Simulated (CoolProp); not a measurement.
The fluid at 293.15 K and 0.0349 MPa expands adiabatically to 0.00433 MPa with isentropic efficiency 0.8. The same conditions are run with several fluids, on thermodynamics alone (safety and materials aside).

Values from CoolProp's reference Helmholtz-energy equation of state of each fluid (R11: Jacobsen 1992; R236EA: Rui 2013; isopentane: Lemmon 2006; R1336mzz(Z): McLinden 2020; c-C4F8 (RC318): Platzer 1990). The equations of Platzer and Polt are older, rougher fits.

| fluid | work (kJ/kg) | final temperature (K) | final density (kg/m³) |
|---|---|---|---|
| R11 | 26.2 | 244.0 | (withheld) |
| R236EA | 24.8 | (withheld) | 0.303 |
| isopentane | 51.7 | (withheld) | 0.146 |
| R1336mzz(Z) | (withheld) | (withheld) | 0.326 |
| c-C4F8 (RC318) | (withheld) | (withheld) | (withheld) |

Problem. Fill in the missing entries.

Solution. 
- R11, final density (kg/m³): 0.294
- R236EA, final temperature (K): 262.0
- isopentane, final temperature (K): 258.6
- R1336mzz(Z), work (kJ/kg): 22.9
- R1336mzz(Z), final temperature (K): 263.1
- c-C4F8 (RC318), work (kJ/kg): 19.1
- c-C4F8 (RC318), final temperature (K): 267.3
- c-C4F8 (RC318), final density (kg/m³): 0.390
